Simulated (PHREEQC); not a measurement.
Part of a PHREEQC output (ion-association model, phreeqc.dat) (species under 1e-09 mol/kgw left out):

```
Initial solution 1.

-----------------------------Solution composition------------------------------

	Elements           Molality       Moles

	Cl                6.600e-03   6.600e-03
	Pb                3.300e-03   3.300e-03

----------------------------Description of solution----------------------------

                                       pH  =   5.193      Charge balance
                                       pe  =   4.000
    Specific Conductance (µS/cm,  25°C)  = 789
                        Density (g/cm³)  =   0.99789
                               Volume (L)  =   1.00304
                        Activity of water  =   1.000
                 Ionic strength (mol/kgw)  =   8.954e-03
                       Mass of water (kg)  =   1.000e+00
                 Total alkalinity (eq/kg)  =   3.505e-14
                       Temperature (°C)  =  25.00
                  Electrical balance (eq)  =   4.069e-13
 Percent error, 100*(Cat-|An|)/(Cat+|An|)  =   0.00
                               Iterations  =   7
                                  Total H  = 1.110124e+02
                                  Total O  = 5.550622e+01

----------------------------Distribution of species----------------------------

                                               Log       Log       Log    mole V
   Species          Molality    Activity  Molality  Activity     Gamma  cm³/mol

   H+              6.994e-06   6.412e-06    -5.155    -5.193    -0.038      0.00
   OH-             1.745e-09   1.578e-09    -8.758    -8.802    -0.044     -4.04
   H2O             5.551e+01   9.998e-01     1.744    -0.000     0.000     18.07
Cl            6.600e-03
   Cl-             6.128e-03   5.548e-03    -2.213    -2.256    -0.043     18.13
   PbCl+           4.644e-04   4.209e-04    -3.333    -3.376    -0.043      8.00
   PbCl2           3.693e-06   3.701e-06    -5.433    -5.432     0.001     34.97
   PbCl3-          1.799e-08   1.631e-08    -7.745    -7.788    -0.043     66.01
Pb            3.300e-03
   Pb+2            2.824e-03   1.906e-03    -2.549    -2.720    -0.171    -15.34
   PbCl+           4.644e-04   4.209e-04    -3.333    -3.376    -0.043      8.00
   PbOH+           6.392e-06   5.794e-06    -5.194    -5.237    -0.043     (0)
   PbCl2           3.693e-06   3.701e-06    -5.433    -5.432     0.001     34.97
   Pb2OH+3         5.991e-07   2.472e-07    -6.223    -6.607    -0.384     (0)
   PbCl3-          1.799e-08   1.631e-08    -7.745    -7.788    -0.043     66.01

------------------------------Saturation indices-------------------------------

  Phase               SI** log IAP   log K(298 K,   1 atm)

  H2(g)           -18.43    -21.54   -3.10  H2
  H2O(g)           -1.50     -0.00    1.50  H2O
  O2(g)           -46.42    -49.31   -2.89  O2
  Pb(OH)2          -0.48      7.67    8.15  Pb(OH)2

**For a gas, SI = log10(fugacity). Fugacity = pressure * phi / 1 atm.
  For ideal gases, phi = 1.
```

### Question
What share of the Pb does its main species hold, and what mean charge does dissolved Pb carry?

### Answer
Pb+2 holds 86 % of the Pb; over all its species the charge per Pb is 1.85.

No solid was allowed to form. Complexes and solids missing from the database can't appear. Rows of some solids may be left out of the saturation table. The pe isn't typed and stays at its default of 4, so the indices of metals, sulfur and redox gases mean little. The printed conductance leaves out ions that have no diffusion coefficient in the database.
